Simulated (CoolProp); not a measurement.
The fluid at 438.97 K and 0.972 MPa (stagnation) flows isentropically through a choked orifice. The same conditions are run with several fluids, on thermodynamics alone (safety and materials aside).

Computed with CoolProp (reference Helmholtz-energy equation of state of each fluid (diethyl ether: Thol 2014; R410A: Lemmon 2003; nitrogen: Span 2000; R245fa: Akasaka 2015; isobutene: Lemmon 2005)). Blends and air are pseudo-pure fits.

| fluid | throat to inlet pressure ratio | mass flux (kg/(m² s)) | throat temperature (K) |
|---|---|---|---|
| diethyl ether | 0.608 | 2810 | 424.5 |
| R410A | 0.580 | 2780 | 411.1 |
| nitrogen | 0.527 | 1840 | 365.8 |
| R245fa | 0.602 | 3750 | 424.5 |
| isobutene | 0.597 | 2430 | 421.4 |
